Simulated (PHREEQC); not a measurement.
A solution holds 0.0059 mol/kgw NaF and 0.022 mol/kgw KCl, at 55 °C. Closed to the air; pH follows from the charge balance.

Equilibrium calculation in PHREEQC: ion-association model, phreeqc.dat.

Problem. Give the saturation index SI = log(IAP/K) of Sylvite (KCl), Halite (NaCl), before anything precipitates. Which could form?

Solution. Sylvite -4.50; Halite -5.63. All of them are undersaturated. (pH 7.11.)

Away from 25 °C the constants follow the database's enthalpies or fits; those with neither stay at their 25 °C values.
